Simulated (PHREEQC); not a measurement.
PHREEQC input (Pitzer model, pitzer.dat):

```
SOLUTION 1
  temp 25
  units mol/kgw
  pH 7 charge
  Br 4.1
  Na 4.1
  Cl 1.57
  K 1.3
  Li 0.27
END
```

Output (species under 1e-10 mol/kgw left out):

```
Initial solution 1.

-----------------------------Solution composition------------------------------

	Elements           Molality       Moles

	Br                4.100e+00   4.100e+00
	Cl                1.570e+00   1.570e+00
	K                 1.300e+00   1.300e+00
	Li                2.700e-01   2.700e-01
	Na                4.100e+00   4.100e+00

----------------------------Description of solution----------------------------

                                       pH  =   6.386      Charge balance
                                       pe  =   4.000
    Specific Conductance (µS/cm,  25°C)  = 250198
                        Density (g/cm³)  =   1.31679
                               Volume (L)  =   1.16209
                        Activity of water  =   0.772
                 Ionic strength (mol/kgw)  =   5.670e+00
                       Mass of water (kg)  =   1.000e+00
                 Total alkalinity (eq/kg)  =   5.091e-16
                       Temperature (°C)  =  25.00
                  Electrical balance (eq)  =   2.871e-14
 Percent error, 100*(Cat-|An|)/(Cat+|An|)  =   0.00
                               Iterations  =   8
                         Gamma iterations  =   5
                      Osmotic coefficient  =   1.26451
                         Density of water  =   0.99704
                                  Total H  = 1.110124e+02
                                  Total O  = 5.550622e+01

----------------------------Distribution of species----------------------------

                                                    MacInnes  MacInnes
                                MacInnes       Log       Log       Log    mole V
   Species          Molality    Activity  Molality  Activity     Gamma  cm³/mol

   OH-             6.866e-08   1.901e-08    -7.163    -7.721    -0.558      4.29
   H+              6.866e-08   4.112e-07    -7.163    -6.386     0.777      0.00
   H2O             5.551e+01   7.723e-01     1.744    -0.112     0.000     18.07
Br            4.100e+00
   Br-             4.100e+00   3.035e+00     0.613     0.482    -0.131     26.15
Cl            1.570e+00
   Cl-             1.570e+00   9.507e-01     0.196    -0.022    -0.218     20.04
K             1.300e+00
   K+              1.300e+00   1.054e+00     0.114     0.023    -0.091     11.98
Li            2.700e-01
   Li+             2.700e-01   1.175e+00    -0.569     0.070     0.639      0.16
Na            4.100e+00
   Na+             4.100e+00   6.433e+00     0.613     0.808     0.196      1.18

------------------------------Saturation indices-------------------------------

  Phase               SI** log IAP   log K(298 K,   1 atm)

  H2O(g)           -1.62     -0.11    1.50  H2O
  Halite           -0.80      0.79    1.58  NaCl
  Sylvite          -0.90      0.00    0.90  KCl

**For a gas, SI = log10(fugacity). Fugacity = pressure * phi / 1 atm.
  For ideal gases, phi = 1.
```

No solid was allowed to form. Rows of some solids may be left out of the saturation table. The pe isn't typed and stays at its default of 4, so the indices of metals, sulfur and redox gases mean little.
